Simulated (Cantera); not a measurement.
Source: NASA polynomial tables (part measured, part estimated), evaluated in Cantera. Values are per mole of reaction as written; species without (g) are pure solids or liquids, kept so even where they would boil at 1 bar.

Between 300 and 2973 K, where is each reaction favourable under standard conditions?
- 3 HF(g) + BN ⇌ B + NF₃(g) + 3 H(g)


- 3 HF(g) + BN ⇌ B + NF₃(g) + 3 H(g): ΔG° is 1568 kJ at 300 K and 1233 kJ at 2973 K; it stays positive (K < 1). ΔH° is 1717 kJ and ΔS° 163 J/K at 2973 K.
